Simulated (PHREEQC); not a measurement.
Part of a PHREEQC output (ion-association model, phreeqc.dat) (species under 1e-09 mol/kgw left out):

```
Initial solution 1.

-----------------------------Solution composition------------------------------

	Elements           Molality       Moles

	Na                3.200e-01   3.200e-01
	S(6)              1.600e-01   1.600e-01

----------------------------Description of solution----------------------------

                                       pH  =   7.321      Charge balance
                                       pe  =   4.000
    Specific Conductance (µS/cm,  20°C)  = 19066
                        Density (g/cm³)  =   1.01843
                               Volume (L)  =   1.00422
                        Activity of water  =   0.992
                 Ionic strength (mol/kgw)  =   4.031e-01
                       Mass of water (kg)  =   1.000e+00
                 Total alkalinity (eq/kg)  =  -7.830e-15
                       Temperature (°C)  =  20.00
                  Electrical balance (eq)  =   1.700e-09
 Percent error, 100*(Cat-|An|)/(Cat+|An|)  =   0.00
                               Iterations  =   4
                                  Total H  = 1.110124e+02
                                  Total O  = 5.614622e+01

----------------------------Distribution of species----------------------------

                                               Log       Log       Log    mole V
   Species          Molality    Activity  Molality  Activity     Gamma  cm³/mol

   OH-             2.183e-07   1.423e-07    -6.661    -6.847    -0.186     -3.35
   H+              6.176e-08   4.774e-08    -7.209    -7.321    -0.112      0.00
   H2O             5.551e+01   9.925e-01     1.744    -0.003     0.000     18.05
Na            3.200e-01
   Na+             2.815e-01   2.037e-01    -0.550    -0.691    -0.141     -0.97
   NaSO4-          3.847e-02   2.716e-02    -1.415    -1.566    -0.151     19.41
S(6)          1.600e-01
   SO4-2           1.215e-01   2.748e-02    -0.915    -1.561    -0.646     15.97
   NaSO4-          3.847e-02   2.716e-02    -1.415    -1.566    -0.151     19.41
   HSO4-           1.565e-07   1.146e-07    -6.805    -6.941    -0.135     40.42

------------------------------Saturation indices-------------------------------

  Phase               SI** log IAP   log K(293 K,   1 atm)

  H2(g)           -22.68    -25.77   -3.09  H2
  H2O(g)           -1.64     -0.00    1.63  H2O
  O2(g)           -39.63    -42.49   -2.85  O2

**For a gas, SI = log10(fugacity). Fugacity = pressure * phi / 1 atm.
  For ideal gases, phi = 1.
```

### Question
What share of the Na does its main species hold, and what mean charge does dissolved Na carry?

### Answer
Na+ holds 88 % of the Na; over all its species the charge per Na is 0.76.

Precipitation was switched off in this run. Species that the database lacks are ignored. Rows of some solids may be left out of the saturation table. The pe isn't typed and stays at its default of 4, so the indices of metals, sulfur and redox gases mean little.
